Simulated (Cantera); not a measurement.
A perfectly stirred reactor is fed with 5.13 % C₂H₄, 20.0 % O₂, 74.9 % N₂, equivalence ratio 0.77, at 320000 Pa; it is adiabatic with a 325 K inlet, and is followed from long to short residence time, starting on the burning branch (τ in s: 0.031, 0.016, 0.0079, 0.004, 0.002, 0.001, 0.00052, 0.00027, 0.00013, 6.8e-05, 3.5e-05).

Computed with Cantera and GRI-Mech 3.0 (53 species, 325 reactions). GRI-Mech 3.0 was tuned for natural gas; its chemistry of ethylene as a main component is partial and can be far from experiment.

x: mole fraction; the columns are a selection and need not sum to one.

| τ (s) | T (K) | x C₂H₄ | x O₂ | x H₂O | x CO₂ | x HCO |
|---|---|---|---|---|---|---|
| 0.031 | 2146 | 2.78e-6 | 0.0460 | 0.101 | 0.101 | 1.35e-8 |
| 0.016 | 2141 | 4.77e-6 | 0.0463 | 0.101 | 0.100 | 2.69e-8 |
| 0.0079 | 2132 | 8.08e-6 | 0.0467 | 0.100 | 0.0992 | 5.69e-8 |
| 0.0040 | 2117 | (withheld) | 0.0472 | 0.0995 | 0.0978 | (withheld) |
| 0.0020 | 2096 | 2.04e-5 | 0.0480 | 0.0986 | 0.0958 | 2.53e-7 |
| 0.0010 | 2067 | 3.19e-5 | 0.0491 | 0.0974 | 0.0931 | 5.43e-7 |
| 0.00052 | 2031 | (withheld) | 0.0506 | 0.0960 | 0.0897 | (withheld) |
| 0.00027 | 1985 | 7.75e-5 | 0.0525 | 0.0944 | 0.0854 | 2.26e-6 |
| 0.00013 | 1922 | 0.000136 | 0.0554 | 0.0924 | 0.0793 | 4.95e-6 |
| 6.8e-5 | 1852 | 0.000244 | 0.0593 | 0.0904 | 0.0719 | 9.88e-6 |
| 3.5e-5 | 1754 | 0.000535 | 0.0663 | 0.0882 | 0.0603 | 2.05e-5 |

Question: Some entries are withheld; supply them.

Answer: 
- 0.0040, x C₂H₄: 1.29e-5
- 0.0040, x HCO: 1.19e-7
- 0.00052, x C₂H₄: 4.90e-5
- 0.00052, x HCO: 1.11e-6
